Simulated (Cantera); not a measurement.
A closed system holds: 1 mol SiO2, 28 mol H2, 1.1 mol N2, at 480 Torr.

These are equilibrium values from Cantera (NASA tables, ideal gas, pure condensed phases), not measurements of a reactor. Candidate condensed phases: H2O, Si, SiO2, Si2N2O, Si3N4; 35 gas species. N2 is the only nitrogen source here; it is nearly inert below about 1500 K, so the nitride shown seldom forms there in practice. Mutual solubility and eutectic melting of coexisting phases are not modelled. The tables hold silica as quartz up to 1696 K and as liquid above; real silica turns to tridymite and cristobalite and melts near 1996 K. Rates play no part.

Over these rows the condensed part is SiO2(β-quartz) + Si2N2O(s). Partial pressures as log10 of bar:

| T (K) | 1000/T (1/K) | log p SiO | log p H2 | log p N2 |
|---|---|---|---|---|
| 1248 | 0.8013 | -8.66 | -0.21 | -1.62 |
| 1323 | 0.7559 | -7.46 | -0.21 | -1.62 |
| 1398 | 0.7153 | ? | -0.21 | -1.62 |
| 1473 | 0.6789 | -5.43 | -0.21 | -1.62 |
| 1548 | 0.6460 | -4.57 | -0.21 | -1.62 |
| 1623 | 0.6161 | -3.79 | -0.21 | -1.62 |

Task: Fit log p(SiO) = a + b·(1000/T) to the five rows, give the apparent enthalpy, and predict the row at 1398 K.

Result: Means: 1000/T = 0.6996, log p = -5.982. Sxy = -0.625706, Sxx = 0.0237863, so b = -26.31 and a = -5.982 − (-26.31)×0.6996 = 12.43.
Apparent enthalpy: −19.145 × (-26.31) = 504 kJ/mol. With the condensed phases at unit activity, 1/3 SiO2(β-quartz) + 1/3 Si2N2O(s) = SiO(g) + 1/3 N2(g) links this pressure to the main gases: over the six rows their terms move log p by +0.00 in all, so the slope is close to that reaction's ΔH°. The five rows lie within 0.01 of the line.
Prediction at 1398 K: 12.43 + (-26.31)×0.7153 = -6.39. The computed value is -6.39, 0.00 from the line.
